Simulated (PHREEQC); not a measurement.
**Silver or lead bath**

Dissolve 0.026 mol Pb(NO3)2, 0.0034 mol NaCl and 0.034 mol Na2SO4 per kg of water at 25 °C. Closed to the air; pH follows from the charge balance.

Computed with PHREEQC (ion-association model, phreeqc.dat).

Q: Give the saturation index SI = log(IAP/K) of Pb(OH)2 (Pb(OH)2), Halite (NaCl), Anglesite (PbSO4), before anything precipitates. Which could form?

A: Pb(OH)2 -0.47; Halite -5.49; Anglesite +3.13. Supersaturated: Anglesite. (pH 5.07.)
